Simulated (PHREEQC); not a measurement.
Predominance of Ag at 25 °C: total Ag 0.0001 mol/kgw, in an inert sodium salt; pH is set by adding NaOH or an inert acid, and the ionic strength runs from 0.010 to 0.15 mol/kgw over the map. No CO2 enters from the air. The second axis is pe, inside the stability field of water, with full redox equilibrium. Solids allowed: Ag2O, AgMetal. Others were left out.  Each point names the form that holds most of the Ag.

The numbers come from PHREEQC with the ion-association model, wateq4f.dat.

Q: Which form predominates at each of these points? (1) pH 13, pe 3.5 (Eh 0.21 V); (2) pH 9, pe 3.5 (Eh 0.21 V); (3) pH 5, pe 11 (Eh 0.65 V).

A: (1) AgMetal (solid); (2) AgMetal (solid); (3) Ag+.

Phases and species missing from the database can't appear, and slow reactions may keep a real system off this map.
